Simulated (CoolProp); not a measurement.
A single-stage vapour-compression cycle with acetone: evaporating at 282.15 K (dew point), condensing at 340.15 K (bubble point), superheat 8 K, subcooling 2 K, compressor efficiency 0.9, no pressure losses. Each further row changes one setting.

The numbers come from the reference Helmholtz-energy equation of state, Lemmon 2006 in CoolProp. It is a short technical equation, of lower accuracy than the large ones.

```
case                              cooling COP  pressure ratio  discharge temperature (K)  refrigerating effect (kJ/kg)  volumetric capacity (kJ/m³)
--------------------------------  -----------  --------------  -------------------------  ----------------------------  ---------------------------
as stated                                   ?            9.87                      378.5                           439                          158
evaporating temperature 287.15 K         4.24               ?                      374.6                             ?                          200
condensing temperature 335.15 K          4.16            8.40                          ?                           450                          162
subcooling 7 K                              ?            9.87                      378.5                           450                          162
superheat 18 K                           3.73            9.87                      389.1                             ?                          157
compressor efficiency 0.8                3.33            9.87                      387.5                           439                          158
```

Question: Complete the blanks.

Answer: 
- as stated, cooling COP: 3.75
- evaporating temperature 287.15 K, pressure ratio: 7.76
- evaporating temperature 287.15 K, refrigerating effect (kJ/kg): 444
- condensing temperature 335.15 K, discharge temperature (K): 372.0
- subcooling 7 K, cooling COP: 3.84
- superheat 18 K, refrigerating effect (kJ/kg): 452
